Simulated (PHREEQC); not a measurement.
PHREEQC input (ion-association model, phreeqc.dat):

```
SOLUTION 1
  temp 25
  units mol/kgw
  pH 7 charge
  N(5) 0.274
  Al 0.085
  B 0.00012
END
```

Output:

```
Initial solution 1.

-----------------------------Solution composition------------------------------

	Elements           Molality       Moles

	Al                8.500e-02   8.500e-02
	B                 1.200e-04   1.200e-04
	N(5)              2.740e-01   2.740e-01

----------------------------Description of solution----------------------------

                                       pH  =   1.838      Charge balance
                                       pe  =   4.000
    Specific Conductance (µS/cm,  25°C)  = 24097
                        Density (g/cm³)  =   1.01141
                               Volume (L)  =   1.00781
                        Activity of water  =   0.994
                 Ionic strength (mol/kgw)  =   5.290e-01
                       Mass of water (kg)  =   1.000e+00
                 Total alkalinity (eq/kg)  =  -1.900e-02
                       Temperature (°C)  =  25.00
                  Electrical balance (eq)  =   4.767e-12
 Percent error, 100*(Cat-|An|)/(Cat+|An|)  =   0.00
                               Iterations  =  14
                                  Total H  = 1.110318e+02
                                  Total O  = 5.632860e+01

----------------------------Distribution of species----------------------------

                                               Log       Log       Log    mole V
   Species          Molality    Activity  Molality  Activity     Gamma  cm³/mol

   H+              1.902e-02   1.450e-02    -1.721    -1.838    -0.118      0.00
   OH-             1.104e-12   6.933e-13   -11.957   -12.159    -0.202     -2.88
   H2O             5.551e+01   9.936e-01     1.744    -0.003     0.000     18.07
Al            8.500e-02
   Al+3            8.498e-02   7.405e-03    -1.071    -2.130    -1.060    -40.37
   AlOH+2          2.240e-05   5.039e-06    -4.650    -5.298    -0.648    -26.68
   Al(OH)2+        3.928e-09   2.705e-09    -8.406    -8.568    -0.162     (0)
   Al(OH)3         2.417e-14   2.730e-14   -13.617   -13.564     0.053     (0)
   Al(OH)4-        5.320e-18   3.525e-18   -17.274   -17.453    -0.179     (0)
B             1.200e-04
   H3BO3           1.200e-04   1.355e-04    -3.921    -3.868     0.053     39.23
   H2BO3-          7.318e-12   5.377e-12   -11.136   -11.269    -0.134     (0)
H(0)          2.637e-15
   H2              1.319e-15   1.489e-15   -14.880   -14.827     0.053     28.61
N(5)          2.740e-01
   NO3-            2.740e-01   1.666e-01    -0.562    -0.778    -0.216     30.19
O(0)          0.000e+00
   O2              0.000e+00   0.000e+00   -62.785   -62.732     0.053     30.40

------------------------------Saturation indices-------------------------------

  Phase               SI** log IAP   log K(298 K,   1 atm)

  Al(OH)3(a)       -7.42      3.38   10.80  Al(OH)3
  Gibbsite         -4.73      3.38    8.11  Al(OH)3
  H2(g)           -11.73    -14.83   -3.10  H2
  H2O(g)           -1.51     -0.00    1.50  H2O
  O2(g)           -59.84    -62.73   -2.89  O2

**For a gas, SI = log10(fugacity). Fugacity = pressure * phi / 1 atm.
  For ideal gases, phi = 1.
```

No solid was allowed to form. Rows of some solids may be left out of the saturation table. The pe isn't typed and stays at its default of 4, so the indices of metals, sulfur and redox gases mean little.
